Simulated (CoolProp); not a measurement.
A single-stage vapour-compression cycle with the fluid: evaporating at 208.15 K (dew point), condensing at 238.15 K (bubble point), superheat 0 K, subcooling 5 K, compressor efficiency 0.9, no pressure losses. The same conditions are run with several fluids, on thermodynamics alone (safety and materials aside).

Values from CoolProp's reference Helmholtz-energy equation of state of each fluid (R1234yf: Lemmon 2022; R404A: Lemmon 2003; R22: Kamei 1995; ethylene: Smukala 2000; R125: Lemmon 2005; CH3F (R41): Lemmon 2006). Blends and air are pseudo-pure fits.

```
fluid       cooling COP  pressure ratio  discharge temperature (K)  refrigerating effect (kJ/kg)  volumetric capacity (kJ/m³)
----------  -----------  --------------  -------------------------  ----------------------------  ---------------------------
R1234yf            5.78            5.11                          ?                             ?                          174
R404A              5.55            4.75                          ?                           181                          371
R22                5.70            4.72                      277.0                           221                            ?
ethylene           5.29            2.68                      267.6                           349                         4020
R125                  ?            4.54                          ?                           145                          420
CH3F (R41)         5.52            3.43                      283.5                           415                            ?
```

### Question
Some entries are withheld; supply them.

### Answer

- R1234yf, discharge temperature (K): 249.2
- R1234yf, refrigerating effect (kJ/kg): 169
- R404A, discharge temperature (K): 255.7
- R22, volumetric capacity (kJ/m³): 313
- R125, cooling COP: 5.72
- R125, discharge temperature (K): 249.3
- CH3F (R41), volumetric capacity (kJ/m³): 1750
